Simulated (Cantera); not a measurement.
A perfectly stirred reactor is fed with C2H4 : O2 : N2 = 1 : 7.32 : 27.5 (molar parts), equivalence ratio 0.41, at 750 Torr; it is adiabatic with a 800 K inlet, and is followed from long to short residence time, starting on the burning branch (τ in s: 0.48, 0.19, 0.072, 0.028, 0.011, 0.0042, 0.0016, 0.00062, 0.00024, 9.2e-05, 3.6e-05, 1.4e-05).

Cantera simulation using GRI-Mech 3.0 (53 species, 325 reactions); the numbers are that mechanism's predictions, not measurements. GRI-Mech 3.0 was tuned for natural gas; its chemistry of ethylene as a main component is partial and can be far from experiment.

Task: What does this change do: pressure from 750 Torr to 975 Torr?

Result: 
```json
[
 {"quantity": "blow-out, bracketed by the residence times tried", "before": "burning at 92.0 µs, out at 36.0 µs", "after": "burning at 92.0 µs, out at 36.0 µs"},
 {"quantity": "x(C2H4) at τ = 0.480 s", "before": "1.36e-6", "after": "1.24e-6"},
 {"quantity": "x(O2) at τ = 0.480 s", "before": "0.120", "after": "0.120"},
 {"quantity": "x(H) at τ = 0.480 s", "before": "4.61e-6", "after": "3.07e-6"},
 {"quantity": "x(C2H2) at τ = 0.480 s", "before": "5.05e-7", "after": "5.02e-7"},
 {"quantity": "x(CH2CO) at τ = 0.480 s", "before": "7.65e-7", "after": "6.80e-7"},
 {"quantity": "x(C2H4) at τ = 1.60 ms", "before": "3.78e-5", "after": "3.67e-5"},
 {"quantity": "x(O2) at τ = 1.60 ms", "before": "0.121", "after": "0.121"},
 {"quantity": "x(H) at τ = 1.60 ms", "before": "0.000662", "after": "0.000431"},
 {"quantity": "x(C2H2) at τ = 1.60 ms", "before": "2.80e-6", "after": "3.05e-6"},
 {"quantity": "x(CH2CO) at τ = 1.60 ms", "before": "2.93e-5", "after": "2.92e-5"}
]
```
